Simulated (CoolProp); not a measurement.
The fluid at 386.57 K and 0.261 MPa is throttled through a valve to 0.0757 MPa with no heat exchange. The same conditions are run with several fluids, on thermodynamics alone (safety and materials aside).

The numbers come from the reference Helmholtz-energy equation of state of each fluid (methanol: de Reuck 1993; diethyl ether: Thol 2014; R507A: Lemmon 2003; n-perfluorohexane: Gao 2022; R1123: Akasaka 2020) in CoolProp. Blends and air are pseudo-pure fits.

Q: Rank methanol, diethyl ether, R507A, n-perfluorohexane, R1123 by temperature change (K), highest first.

A: R1123 (-1.2), R507A (-1.4), n-perfluorohexane (-2.5), diethyl ether (-2.9), methanol (-11.0)

| fluid | final density (kg/m³) |
|---|---|
| methanol | 0.787 |
| diethyl ether | 1.78 |
| R507A | 2.35 |
| n-perfluorohexane | 8.23 |
| R1123 | 1.94 |
